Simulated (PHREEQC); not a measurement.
Dissolve 0.03 mol HF, 0.0021 mol KF, 0.048 mol (NH4)2SiF6 and 0.23 mol HCl per kg of water at 21 °C. Closed to the air; pH follows from the charge balance.

Computed with PHREEQC (ion-association model, wateq4f.dat).

Give the saturation index SI = log(IAP/K) of Quartz (SiO2), Chalcedony (SiO2), before anything precipitates. Which could form?

Quartz -1.70; Chalcedony -2.15. All of them are undersaturated. (pH 0.75.)

SiF6-2 is the database's only silicon fluoride.
